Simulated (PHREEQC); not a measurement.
0.076 mol of Pyrite (FeS2) reacts with 1 kg of water holding 0.0011 mol NaHCO3 and 0.0065 mol MgCl2 at 25 °C by the database's rate law, with log area -0.4 (m² per mol), exponents 0.67, 0.5 (O2) and -0.11 (H+). Oxygen is held at 0.21 atm. No CO2 enters from the air. Nothing may precipitate in this run.

All values are PHREEQC results (ion-association model, phreeqc.dat), not measurements.

```
time (s)    pH  dissolved Fe (mol/kgw)  dissolved S (mol/kgw)
--------  ----  ----------------------  ---------------------
1250000   7.26                 2.66e-5                5.32e-5
3750000    ___                 7.29e-5               0.000146
5000000   6.67                 9.45e-5               0.000189
7500000   6.45                0.000136               0.000272
1.00e7     ___                0.000175               0.000350
1.12e7    6.18                0.000194               0.000388
1.38e7     ___                0.000231               0.000462
1.62e7     ___                0.000266               0.000532
1.75e7     ___                0.000283               0.000566
2.00e7    5.48                0.000315               0.000631
```

**Question.** Some entries are withheld; supply them.

**Answer.** 
- 3750000, pH: 6.80
- 1.00e7, pH: 6.26
- 1.38e7, pH: 6.01
- 1.62e7, pH: 5.82
- 1.75e7, pH: 5.72

Along this series the solution becomes supersaturated in solids that the run did not let form, among them Goethite. Species that the database lacks are ignored.
